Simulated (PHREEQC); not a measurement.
Part of a PHREEQC output (ion-association model, phreeqc.dat) (species under 1e-09 mol/kgw left out):

```
Initial solution 1.

-----------------------------Solution composition------------------------------

	Elements           Molality       Moles

	B                 2.073e-06   2.073e-06
	Ca                1.567e-03   1.567e-03
	Cl                1.597e-03   1.597e-03
	K                 3.377e-06   3.377e-06
	Mg                7.612e-04   7.612e-04
	Na                7.354e-04   7.354e-04
	S(6)              1.989e-03   1.989e-03

----------------------------Description of solution----------------------------

                                       pH  =   3.800
                                       pe  =   9.000
    Specific Conductance (µS/cm,  20°C)  = 574
                        Density (g/cm³)  =   0.99853
                               Volume (L)  =   1.00182
                        Activity of water  =   1.000
                 Ionic strength (mol/kgw)  =   8.682e-03
                       Mass of water (kg)  =   1.000e+00
                 Total alkalinity (eq/kg)  =  -1.903e-04
                       Temperature (°C)  =  20.00
                  Electrical balance (eq)  =   1.131e-05
 Percent error, 100*(Cat-|An|)/(Cat+|An|)  =   0.11
                               Iterations  =   4
                                  Total H  = 1.110126e+02
                                  Total O  = 5.551418e+01

----------------------------Distribution of species----------------------------

                                               Log       Log       Log    mole V
   Species          Molality    Activity  Molality  Activity     Gamma  cm³/mol

   H+              1.726e-04   1.585e-04    -3.763    -3.800    -0.037      0.00
   H2O             5.551e+01   9.999e-01     1.744    -0.000     0.000     18.05
B             2.073e-06
   H3BO3           2.073e-06   2.077e-06    -5.683    -5.683     0.001     38.83
Ca            1.567e-03
   Ca+2            1.381e-03   9.507e-04    -2.860    -3.022    -0.162    -18.02
   CaSO4           1.864e-04   1.868e-04    -3.730    -3.729     0.001      7.30
   CaHSO4+         2.000e-07   1.817e-07    -6.699    -6.741    -0.042     (0)
Cl            1.597e-03
   Cl-             1.597e-03   1.449e-03    -2.797    -2.839    -0.042     17.96
K             3.377e-06
   K+              3.352e-06   3.040e-06    -5.475    -5.517    -0.042      8.89
   KSO4-           2.463e-08   2.244e-08    -7.609    -7.649    -0.040     34.02
Mg            7.612e-04
   Mg+2            6.545e-04   4.531e-04    -3.184    -3.344    -0.160    -21.45
   MgSO4           1.067e-04   1.070e-04    -3.972    -3.971     0.001      5.63
Na            7.354e-04
   Na+             7.313e-04   6.651e-04    -3.136    -3.177    -0.041     -1.67
   NaSO4-          4.067e-06   3.705e-06    -5.391    -5.431    -0.040     14.39
S(6)          1.989e-03
   SO4-2           1.674e-03   1.148e-03    -2.776    -2.940    -0.164     14.02
   CaSO4           1.864e-04   1.868e-04    -3.730    -3.729     0.001      7.30
   MgSO4           1.067e-04   1.070e-04    -3.972    -3.971     0.001      5.63
   HSO4-           1.750e-05   1.589e-05    -4.757    -4.799    -0.042     39.96
   NaSO4-          4.067e-06   3.705e-06    -5.391    -5.431    -0.040     14.39
   CaHSO4+         2.000e-07   1.817e-07    -6.699    -6.741    -0.042     (0)
   KSO4-           2.463e-08   2.244e-08    -7.609    -7.649    -0.040     34.02

------------------------------Saturation indices-------------------------------

  Phase               SI** log IAP   log K(293 K,   1 atm)

  Gypsum           -1.38     -5.96   -4.58  CaSO4:2H2O
  H2(g)           -25.64    -28.73   -3.09  H2
  H2O(g)           -1.63     -0.00    1.63  H2O
  Halite           -7.58     -6.02    1.57  NaCl
  O2(g)           -33.71    -36.57   -2.85  O2
  Sylvite          -9.23     -8.36    0.87  KCl

**For a gas, SI = log10(fugacity). Fugacity = pressure * phi / 1 atm.
  For ideal gases, phi = 1.
```

Question: What share of the S does its main species hold, and what mean charge does dissolved S carry?

Answer: SO4-2 holds 84 % of the S; over all its species the charge per S is -1.69.

This is a speciation only: nothing precipitates in the calculation. Rows of some solids may be left out of the saturation table.
